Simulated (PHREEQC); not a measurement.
Part of a PHREEQC output (ion-association model, wateq4f.dat) (species under 1e-09 mol/kgw left out):

```
Initial solution 1.

-----------------------------Solution composition------------------------------

	Elements           Molality       Moles

	Ag                2.000e-02   2.000e-02
	N(5)              7.900e-02   7.900e-02
	Na                5.900e-02   5.900e-02

----------------------------Description of solution----------------------------

                                       pH  =   6.850      Charge balance
                                       pe  =   4.000
                        Activity of water  =   0.997
                 Ionic strength (mol/kgw)  =   7.852e-02
                       Mass of water (kg)  =   1.000e+00
                 Total alkalinity (eq/kg)  =  -1.012e-17
                       Temperature (°C)  =  20.00
                  Electrical balance (eq)  =  -1.033e-13
 Percent error, 100*(Cat-|An|)/(Cat+|An|)  =  -0.00
                               Iterations  =   4
                                  Total H  = 1.110124e+02
                                  Total O  = 5.574322e+01

----------------------------Distribution of species----------------------------

                                               Log       Log       Log    mole V
   Species          Molality    Activity  Molality  Activity     Gamma  cm³/mol

   H+              1.690e-07   1.414e-07    -6.772    -6.850    -0.078      0.00
   OH-             6.131e-08   4.789e-08    -7.212    -7.320    -0.107     (0)
   H2O             5.551e+01   9.973e-01     1.744    -0.001     0.000     18.05
Ag            2.000e-02
   Ag+             1.952e-02   1.555e-02    -1.709    -1.808    -0.099     (0)
   AgNO3           4.762e-04   4.849e-04    -3.322    -3.314     0.008     (0)
   AgOH            1.077e-07   1.097e-07    -6.968    -6.960     0.008     (0)
N(5)          7.900e-02
   NO3-            7.852e-02   6.080e-02    -1.105    -1.216    -0.111     (0)
   AgNO3           4.762e-04   4.849e-04    -3.322    -3.314     0.008     (0)
Na            5.900e-02
   Na+             5.900e-02   4.711e-02    -1.229    -1.327    -0.098     (0)

------------------------------Saturation indices-------------------------------

  Phase               SI** log IAP   log K(293 K,   1 atm)

  Ag2O             -2.63     10.08   12.71  Ag2O
  AgMetal           8.02     -5.81  -13.83  Ag
  H2(g)           -21.70    -24.83   -3.13  H2
  H2O(g)           -1.64     -0.00    1.64  H2O
  O2(g)           -41.51    -44.37   -2.85  O2

**For a gas, SI = log10(fugacity). Fugacity = pressure * phi / 1 atm.
  For ideal gases, phi = 1.
```

Problem. What share of the Ag does its main species hold, and what mean charge does dissolved Ag carry?

Solution. Ag+ holds 98 % of the Ag; over all its species the charge per Ag is 0.98.

No solid was allowed to form. Rows of some solids may be left out of the saturation table. The pe isn't typed and stays at its default of 4, so the indices of metals, sulfur and redox gases mean little.
